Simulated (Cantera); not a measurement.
What does this Cantera script print?

```python
import numpy as np
import cantera as ct

gas_names = """
    N2 N2O
""".split()
cond_names = """
    SiO2(Lqz) SiO2(hqz) SiO2(L) Si2N2O(s)
""".split()


def load(file, names, dense=False):
    # The tables refer to 1 bar. Condensed volumes are neglected.
    table = {s.name: s for s in ct.Species.list_from_file(file)}
    out = []
    for n in names:
        d = dict(table[n].input_data)
        d["thermo"] = dict(d["thermo"], **{"reference-pressure": 1e5})
        if dense:
            d["equation-of-state"] = {"model": "constant-volume", "density": "1e6 g/cm^3"}
        out.append(ct.Species.from_dict(d))
    return out


species = {s.name: s for s in load("nasa_gas.yaml", gas_names) + load("nasa_condensed.yaml", cond_names)}
# Each term lists the table entries of one substance; the one whose range holds T is used.
reactions = {
    '4 N2(g) + 2 SiO2 = Si2N2O + 3 N2O(g)':
        [(-4, ['N2']), (-2, ['SiO2(Lqz)', 'SiO2(hqz)', 'SiO2(L)']), (1, ['Si2N2O(s)']), (3, ['N2O'])],
}


def pick(names, T):
    return next(species[n] for n in names if species[n].thermo.min_temp <= T <= species[n].thermo.max_temp)


results = []
for label, terms in reactions.items():
    print(label)
    print("     T/K   dH/kJ  dS/(J/K)   dG/kJ   log10 K")
    for T in [1100, 1200, 1300, 1400, 1500, 1600, 1700, 1800, 1900, 2000, 2100]:
        used = [(nu, pick(names, T)) for nu, names in terms]
        dH = sum(nu * s.thermo.h(T) for nu, s in used) / 1e6
        dS = sum(nu * s.thermo.s(T) for nu, s in used) / 1e3
        dG = dH - T * dS / 1e3
        logK = -dG * 1e6 / (ct.gas_constant * T * np.log(10))
        results.append((label, T, dH, dS, dG, logK, [s.name for _, s in used]))
        print(f"{T:8g} {dH:8.1f} {dS:8.1f} {dG:8.1f} {logK:8.2f}")
```

Result:

```
4 N2(g) + 2 SiO2 = Si2N2O + 3 N2O(g)
     T/K   dH/kJ  dS/(J/K)   dG/kJ   log10 K
    1100   1120.1   -145.2   1279.9   -60.78
    1200   1121.8   -143.8   1294.4   -56.34
    1300   1123.5   -142.4   1308.7   -52.58
    1400   1125.2   -141.1   1322.9   -49.36
    1500   1127.0   -140.0   1336.9   -46.55
    1600   1128.7   -138.8   1350.8   -44.10
    1700   1114.9   -146.9   1364.7   -41.93
    1800   1114.8   -147.0   1379.4   -40.03
    1900   1114.8   -147.0   1394.1   -38.33
    2000   1114.9   -147.0   1408.8   -36.79
    2100   1115.2   -146.8   1423.5   -35.41
```

Cantera with NASA thermochemical tables; ideal gases at 1 bar, condensed phases pure. The tables hold silica as quartz up to 1696 K and as liquid above; real silica melts near 1996 K as cristobalite. Condensed species are held in their standard states even where they would react or evaporate.
